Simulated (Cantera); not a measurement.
Mixture: C2H4 : O2 : N2 = 1 : 4.92 : 18.5 (molar parts), at 10.0 bar, adiabatic and at constant pressure. Ignition delay is the time to a rise of 400 K.

Detailed kinetics in Cantera: GRI-Mech 3.0 (53 species, 325 reactions). GRI-Mech 3.0 was tuned for natural gas; its chemistry of ethylene as a main component is partial and can be far from experiment.

Problem. At T0 = 1475 K, what is the delay, and which 7 reactions control it most (d ln τ / d ln k, from doubling and halving each rate constant)?

Solution. The delay is 8.04 µs.
```json
[
 {"reaction": "H + O2 <=> O + OH", "d ln τ / d ln k": "-0.73", "faster rate": "shortens it"},
 {"reaction": "C2H3 + O2 <=> CH2CHO + O", "d ln τ / d ln k": "-0.69", "faster rate": "shortens it"},
 {"reaction": "C2H4 + O <=> CH2CHO + H", "d ln τ / d ln k": "-0.65", "faster rate": "shortens it"},
 {"reaction": "C2H4 + O <=> CH3 + HCO", "d ln τ / d ln k": "0.58", "faster rate": "lengthens it"},
 {"reaction": "C2H3 + O2 <=> CH2O + HCO", "d ln τ / d ln k": "0.53", "faster rate": "lengthens it"},
 {"reaction": "H + O2 + N2 <=> HO2 + N2", "d ln τ / d ln k": "0.30", "faster rate": "lengthens it"},
 {"reaction": "C2H4 + OH <=> C2H3 + H2O", "d ln τ / d ln k": "-0.26", "faster rate": "shortens it"}
]
```
